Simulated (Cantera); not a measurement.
Predominance diagram of Fe at 1850 K against the partial pressures of O₂ and S₂ (log10, bar). Cantera with NASA thermochemical tables; ideal gases at 1 bar, condensed phases pure. Candidates: Fe(l), FeO(l), FeS(l), Fe₃O₄(s). Only these pure phases compete in this equilibrium. FeO, FeS: taken at fixed stoichiometry.

```
log p(S₂) \ log p(O₂)
        columns: -14, -13.3, -12.6, -11.9, -11.1, -10.4, -9.7, -9, -8.3, -7.6, -6.9, -6.1, -5.4, -4.7, -4, -3.3, -2.6, -1.9, -1.1, -0.4, 0.3, 1
      1  A A A A A A A A A A A A B B B B B B B B B B
   -0.1  A A A A A A A A A A A A C B B B B B B B B B
   -1.2  A A A A A A A A A A A C C B B B B B B B B B
   -2.3  A A A A A A A A A C C C C C B B B B B B B B
   -3.4  D D D D D D D D C C C C C C C B B B B B B B
   -4.6  D D D D D D D D C C C C C C C E B B B B B B
   -5.7  D D D D D D D D C C C C C C C E E B B B B B
   -6.8  D D D D D D D D C C C C C C C E E B B B B B
   -7.9  D D D D D D D D C C C C C C C E E E B B B B
     -9  D D D D D D D D C C C C C C C E E E E B B B
```

A: FeS(l); B: out of reach (another gas would pass 10 bar, or a non-metal would condense); C: FeO(l); D: Fe(l); E: Fe₃O₄(s).
